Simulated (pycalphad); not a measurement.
The Al-Ti system

CALPHAD calculation (pycalphad, COST 507 light-alloy database (1999)), 1 atm. The data set is of 1999 and partly superseded. Kinetics are ignored, which matters at the lower temperatures.

Phases 1 to 3 are ordered by rising Ti content. The map covers 227 °C to 2327 °C; reactions that its mapper missed or could not classify are not listed.

```
reaction on cooling           T (°C)  Ti in phase 1 (at.%)  Ti in phase 2 (at.%)  Ti in phase 3 (at.%)
----------------------------  ------  --------------------  --------------------  --------------------
liquid + bcc → hcp            1502.7                  49.1                  54.0                  55.5
liquid + hcp → ALTI           1443.5                  43.6                  45.9                  49.8
liquid → AL3M_D022 + AL11TI5     ___                  27.6                   ___                  32.0
hcp → ALTI + ALM_D019         1126.2                  51.6                  59.3                  60.3
AL11TI5 → AL3M_D022 + AL2TI    995.9                  25.4                  32.0                  33.3
liquid + AL3M_D022 → fcc         ___                  0.07                  0.74                  25.0
```

Question: What belongs in the gaps?

Answer: 
- liquid → AL3M_D022 + AL11TI5, T (°C): 1372.8
- liquid → AL3M_D022 + AL11TI5, Ti in phase 2 (at.%): 28.4
- liquid + AL3M_D022 → fcc, T (°C): 664.9

Database names, with the compositions (at.%) that they take in these runs: ALTI: Al 48-62 Ti 38-52; AL3M_D022: Al 73-75 Ti 25-27; AL11TI5: Al 68 Ti 32; AL2TI: Al 67 Ti 33; ALM_D019: Ti 60-79 Al 21-40.
